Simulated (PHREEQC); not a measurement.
PHREEQC input (ion-association model, phreeqc.dat):

```
SOLUTION 1
  temp 30
  units mol/kgw
  pH 7 charge
  F 0.2401
  N(-3) 0.099
  Si 0.035
  C(4) 1 CO2(g) 0
END
```

Output (species under 1e-12 mol/kgw left out):

```
Initial solution 1.

-----------------------------Solution composition------------------------------

	Elements           Molality       Moles

	C(4)              2.927e-02   2.927e-02  Equilibrium with CO2(g)
	F                 2.401e-01   2.401e-01
	N(-3)             9.900e-02   9.900e-02
	Si                3.500e-02   3.500e-02

----------------------------Description of solution----------------------------

                                       pH  =   4.363      Charge balance
                                       pe  =   4.000
    Specific Conductance (µS/cm,  30°C)  = 8149
                        Density (g/cm³)  =   0.99989
                               Volume (L)  =   1.00874
                        Activity of water  =   0.997
                 Ionic strength (mol/kgw)  =   1.340e-01
                       Mass of water (kg)  =   1.000e+00
                 Total alkalinity (eq/kg)  =  -1.411e-01
                       Total CO2 (mol/kg)  =   2.927e-02
                       Temperature (°C)  =  30.00
                  Electrical balance (eq)  =  -2.720e-10
 Percent error, 100*(Cat-|An|)/(Cat+|An|)  =  -0.00
                               Iterations  =  11
                                  Total H  = 1.114107e+02
                                  Total O  = 5.556533e+01

----------------------------Distribution of species----------------------------

                                               Log       Log       Log    mole V
   Species          Molality    Activity  Molality  Activity     Gamma  cm³/mol

   H+              5.341e-05   4.338e-05    -4.272    -4.363    -0.090      0.00
   OH-             4.576e-10   3.373e-10    -9.340    -9.472    -0.132     -3.47
   H2O             5.551e+01   9.967e-01     1.744    -0.001     0.000     18.09
C(4)          2.927e-02
   CO2             2.882e-02   2.972e-02    -1.540    -1.527     0.013     34.68
   HCO3-           4.171e-04   3.208e-04    -3.380    -3.494    -0.114     25.63
   (CO2)2          1.846e-05   1.904e-05    -4.734    -4.720     0.013     69.35
   CO3-2           1.090e-09   3.811e-10    -8.963    -9.419    -0.456     -3.64
F             2.401e-01
   SiF6-2          3.496e-02   1.184e-02    -1.456    -1.926    -0.470     44.14
   F-              2.855e-02   2.104e-02    -1.544    -1.677    -0.132     -0.96
   HF              1.454e-03   1.499e-03    -2.837    -2.824     0.013     12.71
   HF2-            1.643e-04   1.255e-04    -3.784    -3.901    -0.117     22.59
N(-3)         9.900e-02
   NH4+            9.900e-02   7.094e-02    -1.004    -1.149    -0.145     18.34
   NH3             1.279e-06   1.319e-06    -5.893    -5.880     0.013     24.59
Si            3.500e-02
   SiF6-2          3.496e-02   1.184e-02    -1.456    -1.926    -0.470     44.14
   H4SiO4          3.829e-05   3.949e-05    -4.417    -4.403     0.013     51.69
   H3SiO4-         2.128e-10   1.588e-10    -9.672    -9.799    -0.127     28.40

------------------------------Saturation indices-------------------------------

  Phase               SI** log IAP   log K(303 K,   1 atm)

  Chalcedony       -0.91     -4.40   -3.49  SiO2
  CO2(g)           -0.00     -1.53   -1.52  CO2	 Pressure   1.0 atm, phi 0.995
  H2(g)           -16.78    -19.90   -3.11  H2
  H2O(g)           -1.38     -0.00    1.38  H2O
  NH3(g)           -7.57     -5.88    1.69  NH3
  O2(g)           -48.08    -51.00   -2.93  O2
  Quartz           -0.49     -4.40   -3.91  SiO2
  SiO2(a)          -1.73     -4.40   -2.67  SiO2

**For a gas, SI = log10(fugacity). Fugacity = pressure * phi / 1 atm.
  For ideal gases, phi = 1.
```

No solid was allowed to form. Species that the database lacks are ignored. Carbamate, which ammonia and carbonate form, is missing from the database. SiF6-2 is the database's only silicon fluoride. Rows of some solids may be left out of the saturation table. The pe isn't typed and stays at its default of 4, so the indices of metals, sulfur and redox gases mean little. The printed conductance leaves out ions that have no diffusion coefficient in the database.
